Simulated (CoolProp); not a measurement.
The fluid at 228.42 K and 0.381 MPa (liquid) is heated at constant pressure to 329.9 K. The same conditions are run with several fluids, on thermodynamics alone (safety and materials aside).

Computed with CoolProp (reference Helmholtz-energy equation of state of each fluid (R125: Lemmon 2005; n-heptane: Span 2003; R134a: Tillner-Roth 1994; R1234ze(E): Thol 2016; cyclopentane: Gedanitz 2015)).

```csv
fluid,heat (kJ/kg),final phase,final density (kg/m³)
R125,238,gas,17.4
n-heptane,221,liquid,653
R134a,306,gas,15.0
R1234ze(E),291,gas,16.9
cyclopentane,176,liquid,708
```
